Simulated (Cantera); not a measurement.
Feed: 1 mol C, 0.25 mol CO2, 16 mol N2, held at 0.0290 bar.

Cantera equilibrium calculation (NASA polynomials, part measured and part estimated; ideal gas, pure solids and liquids). Candidate condensed phases: C; 45 gas species. Ions and electrons are included (thermal ionisation). Equilibrium is a limit: real reactors are often held back by kinetics, nucleation or transport.

Q: At 3477 °C, list the 5 most abundant gas species with their mole fractions, and the condensed phases.

A: N2 0.925, CO 0.0293, CN 0.0215, C 0.0194, N 0.00379. Condensed: gas only.
